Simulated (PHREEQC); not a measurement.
PHREEQC input (ion-association model, phreeqc.dat):

```
SOLUTION 1
  temp 55
  units mmol/kgw
  pH 7 charge
  S(6) 41.6
  Ca 7.6
  Na 68
END
```

Output:

```
Initial solution 1.

-----------------------------Solution composition------------------------------

	Elements           Molality       Moles

	Ca                7.600e-03   7.600e-03
	Na                6.800e-02   6.800e-02
	S(6)              4.160e-02   4.160e-02

----------------------------Description of solution----------------------------

                                       pH  =   6.820      Charge balance
                                       pe  =   4.000
    Specific Conductance (µS/cm,  55°C)  = 11751
                        Density (g/cm³)  =   0.99087
                               Volume (L)  =   1.01514
                        Activity of water  =   0.998
                 Ionic strength (mol/kgw)  =   1.094e-01
                       Mass of water (kg)  =   1.000e+00
                 Total alkalinity (eq/kg)  =  -2.068e-17
                       Temperature (°C)  =  55.00
                  Electrical balance (eq)  =   8.456e-13
 Percent error, 100*(Cat-|An|)/(Cat+|An|)  =   0.00
                               Iterations  =   5
                                  Total H  = 1.110124e+02
                                  Total O  = 5.567262e+01

----------------------------Distribution of species----------------------------

                                               Log       Log       Log    mole V
   Species          Molality    Activity  Molality  Activity     Gamma  cm³/mol

   OH-             6.499e-07   4.830e-07    -6.187    -6.316    -0.129     -3.36
   H+              1.859e-07   1.513e-07    -6.731    -6.820    -0.090      0.00
   H2O             5.551e+01   9.981e-01     1.744    -0.001     0.000     18.28
Ca            7.600e-03
   Ca+2            4.029e-03   1.454e-03    -2.395    -2.837    -0.443    -17.32
   CaSO4           3.571e-03   3.663e-03    -2.447    -2.436     0.011      8.29
   CaHSO4+         8.008e-09   6.124e-09    -8.096    -8.213    -0.117     (0)
   CaOH+           2.083e-09   1.593e-09    -8.681    -8.798    -0.117     (0)
H(0)          2.408e-25
   H2              1.204e-25   1.235e-25   -24.919   -24.908     0.011     28.58
Na            6.800e-02
   Na+             6.365e-02   4.893e-02    -1.196    -1.310    -0.114     -0.02
   NaSO4-          4.354e-03   3.365e-03    -2.361    -2.473    -0.112     14.88
   NaOH            2.304e-18   2.363e-18   -17.637   -17.627     0.011     (0)
O(0)          3.326e-34
   O2              1.663e-34   1.705e-34   -33.779   -33.768     0.011     32.16
S(6)          4.160e-02
   SO4-2           3.367e-02   1.154e-02    -1.473    -1.938    -0.465     17.57
   NaSO4-          4.354e-03   3.365e-03    -2.361    -2.473    -0.112     14.88
   CaSO4           3.571e-03   3.663e-03    -2.447    -2.436     0.011      8.29
   HSO4-           4.580e-07   3.502e-07    -6.339    -6.456    -0.117     41.70
   CaHSO4+         8.008e-09   6.124e-09    -8.096    -8.213    -0.117     (0)

------------------------------Saturation indices-------------------------------

  Phase               SI** log IAP   log K(328 K,   1 atm)

  Gypsum           -0.14     -4.78   -4.64  CaSO4:2H2O
  H2(g)           -21.77    -24.91   -3.14  H2
  H2O(g)           -0.81     -0.00    0.81  H2O
  O2(g)           -30.72    -33.77   -3.05  O2

**For a gas, SI = log10(fugacity). Fugacity = pressure * phi / 1 atm.
  For ideal gases, phi = 1.
```

Precipitation was switched off in this run. At this temperature some constants are extrapolated from 25 °C, and those without enthalpy data are left unchanged. Rows of some solids may be left out of the saturation table. The pe isn't typed and stays at its default of 4, so the indices of metals, sulfur and redox gases mean little. Solids whose constants lack an enthalpy keep their 25 °C log K in the table.
